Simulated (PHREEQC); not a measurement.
PHREEQC input (Pitzer model, pitzer.dat):

```
SOLUTION 1
  temp 25
  units mol/kgw
  pH 7 charge
  C(4) 0.77
  Na 1.54
  Br 0.35
  K 0.35
END
```

Output (species under 1e-10 mol/kgw left out):

```
Initial solution 1.

-----------------------------Solution composition------------------------------

	Elements           Molality       Moles

	Br                3.500e-01   3.500e-01
	C(4)              7.700e-01   7.700e-01
	K                 3.500e-01   3.500e-01
	Na                1.540e+00   1.540e+00

----------------------------Description of solution----------------------------

                                       pH  =  11.650      Charge balance
                                       pe  =   4.000
    Specific Conductance (µS/cm,  25°C)  = 88444
                        Density (g/cm³)  =   1.10203
                               Volume (L)  =   1.01937
                        Activity of water  =   0.959
                 Ionic strength (mol/kgw)  =   2.654e+00
                       Mass of water (kg)  =   1.000e+00
                 Total alkalinity (eq/kg)  =   1.540e+00
                       Total CO2 (mol/kg)  =   7.700e-01
                       Temperature (°C)  =  25.00
                  Electrical balance (eq)  =  -1.687e-08
 Percent error, 100*(Cat-|An|)/(Cat+|An|)  =  -0.00
                               Iterations  =  16
                         Gamma iterations  =   4
                      Osmotic coefficient  =   0.76646
                         Density of water  =   0.99704
                                  Total H  = 1.110249e+02
                                  Total O  = 5.782247e+01

----------------------------Distribution of species----------------------------

                                                    MacInnes  MacInnes
                                MacInnes       Log       Log       Log    mole V
   Species          Molality    Activity  Molality  Activity     Gamma  cm³/mol

   OH-             6.250e-03   4.332e-03    -2.204    -2.363    -0.159      0.29
   H2O             5.551e+01   9.592e-01     1.744    -0.018     0.000     18.07
Br            3.500e-01
   Br-             3.500e-01   2.186e-01    -0.456    -0.660    -0.204     25.83
C(4)          7.700e-01
   CO3-2           7.638e-01   5.154e-02    -0.117    -1.288    -1.171      3.77
   HCO3-           6.250e-03   2.522e-03    -2.204    -2.598    -0.394     30.64
   CO2             9.608e-09   1.294e-08    -8.017    -7.888     0.129     34.43
K             3.500e-01
   K+              3.500e-01   1.930e-01    -0.456    -0.714    -0.259     10.64
Na            1.540e+00
   Na+             1.540e+00   7.623e-01     0.188    -0.118    -0.305      0.37

------------------------------Saturation indices-------------------------------

  Phase               SI** log IAP   log K(298 K,   1 atm)

  CO2(g)           -6.42     -7.89   -1.47  CO2
  H2O(g)           -1.52     -0.02    1.50  H2O
  Kalicinite       -3.71    -13.65   -9.94  KHCO3
  Nahcolite        -2.31    -13.06  -10.74  NaHCO3
  Natron           -0.88     -1.70   -0.82  Na2CO3:10H2O
  Trona            -3.23    -14.62  -11.38  Na3H(CO3)2:2H2O

**For a gas, SI = log10(fugacity). Fugacity = pressure * phi / 1 atm.
  For ideal gases, phi = 1.
```

This is a speciation only: nothing precipitates in the calculation. In brines, pH and single-ion activities rest on the MacInnes convention. Rows of some solids may be left out of the saturation table. The pe isn't typed and stays at its default of 4, so the indices of metals, sulfur and redox gases mean little.
